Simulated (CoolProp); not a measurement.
A single-stage vapour-compression cycle with the fluid: evaporating at 299.15 K (dew point), condensing at 324.15 K (bubble point), superheat 5 K, subcooling 0 K, compressor efficiency 0.8, no pressure losses. The same conditions are run with several fluids, on thermodynamics alone (safety and materials aside).

Computed with CoolProp (reference Helmholtz-energy equation of state of each fluid (R141b: Lemmon 2006; R142b: Lemmon 2006; R143a: Lemmon and Jacobsen 2000; R1336mzz(Z): McLinden 2020; CF3OCH3 (HFE-143m): Akasaka 2012; R1234yf: Lemmon 2022)).

**Question.** Rank R141b, R142b, R143a, R1336mzz(Z), CF3OCH3 (HFE-143m), R1234yf by cooling COP, highest first.

**Answer.** R141b (8.85), R1336mzz(Z) (8.56), R142b (8.50), CF3OCH3 (HFE-143m) (8.08), R1234yf (7.77), R143a (7.13)

```
fluid               pressure ratio  discharge temperature (K)  refrigerating effect (kJ/kg)  volumetric capacity (kJ/m³)
------------------  --------------  -------------------------  ----------------------------  ---------------------------
R141b                         2.31                      335.3                           200                          779
R142b                         2.01                      333.4                           172                         2620
R143a                         1.82                      335.4                           120                         6790
R1336mzz(Z)                   2.42                      325.9                           141                          730
CF3OCH3 (HFE-143m)            1.95                      331.9                           144                         3960
R1234yf                       1.90                      329.6                           113                         4290
```
